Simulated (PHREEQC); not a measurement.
PHREEQC input (ion-association model, wateq4f.dat):

```
SOLUTION 1
  temp 25
  units mol/kgw
  pH 7 charge
  Cl 0.055
  S(6) 7.2e-05
  Mn(2) 7.2e-05
END
```

Output (species under 1e-10 mol/kgw left out):

```
Initial solution 1.

-----------------------------Solution composition------------------------------

	Elements           Molality       Moles

	Cl                5.500e-02   5.500e-02
	Mn(2)             7.200e-05   7.200e-05
	S(6)              7.200e-05   7.200e-05

----------------------------Description of solution----------------------------

                                       pH  =   1.331      Charge balance
                                       pe  =   4.000
                        Activity of water  =   0.998
                 Ionic strength (mol/kgw)  =   5.517e-02
                       Mass of water (kg)  =   1.000e+00
                 Total alkalinity (eq/kg)  =  -5.500e-02
                       Temperature (°C)  =  25.00
                  Electrical balance (eq)  =  -3.097e-18
 Percent error, 100*(Cat-|An|)/(Cat+|An|)  =  -0.00
                               Iterations  =   9
                                  Total H  = 1.110674e+02
                                  Total O  = 5.550650e+01

----------------------------Distribution of species----------------------------

                                               Log       Log       Log    mole V
   Species          Molality    Activity  Molality  Activity     Gamma  cm³/mol

   H+              5.495e-02   4.669e-02    -1.260    -1.331    -0.071      0.00
   H2O             5.551e+01   9.981e-01     1.744    -0.001     0.000     18.07
Cl            5.500e-02
   Cl-             5.499e-02   4.434e-02    -1.260    -1.353    -0.093     (0)
   MnCl+           6.749e-06   5.531e-06    -5.171    -5.257    -0.086     (0)
   MnCl2           1.057e-07   1.071e-07    -6.976    -6.970     0.006     (0)
   MnCl3-          1.595e-09   1.307e-09    -8.797    -8.884    -0.086     (0)
Mn(2)         7.200e-05
   Mn+2            6.509e-05   3.062e-05    -4.186    -4.514    -0.328     (0)
   MnCl+           6.749e-06   5.531e-06    -5.171    -5.257    -0.086     (0)
   MnCl2           1.057e-07   1.071e-07    -6.976    -6.970     0.006     (0)
   MnSO4           4.959e-08   5.023e-08    -7.305    -7.299     0.006     (0)
   MnCl3-          1.595e-09   1.307e-09    -8.797    -8.884    -0.086     (0)
S(6)          7.200e-05
   HSO4-           5.139e-05   4.188e-05    -4.289    -4.378    -0.089     (0)
   SO4-2           2.056e-05   9.225e-06    -4.687    -5.035    -0.348     (0)
   MnSO4           4.959e-08   5.023e-08    -7.305    -7.299     0.006     (0)

------------------------------Saturation indices-------------------------------

  Phase               SI** log IAP   log K(298 K,   1 atm)

  Birnessite      -34.79      8.81   43.60  MnO2
  H2(g)           -10.66    -13.81   -3.15  H2
  H2O(g)           -1.51     -0.00    1.51  H2O
  Hausmannite     -55.93      5.10   61.03  Mn3O4
  Manganite       -21.86      3.48   25.34  MnOOH
  MnCl2:4H2O       -9.93     -7.22    2.71  MnCl2:4H2O
  MnSO4           -12.22     -9.55    2.67  MnSO4
  Nsutite         -33.76      8.81   42.56  MnO2
  O2(g)           -61.87    -64.76   -2.89  O2
  Pyrochroite     -17.05     -1.85   15.20  Mn(OH)2
  Pyrolusite      -32.57      8.81   41.38  MnO2

**For a gas, SI = log10(fugacity). Fugacity = pressure * phi / 1 atm.
  For ideal gases, phi = 1.
```

This is a speciation only: nothing precipitates in the calculation. Complexes and solids missing from the database can't appear. Rows of some solids may be left out of the saturation table. The pe isn't typed and stays at its default of 4, so the indices of metals, sulfur and redox gases mean little.
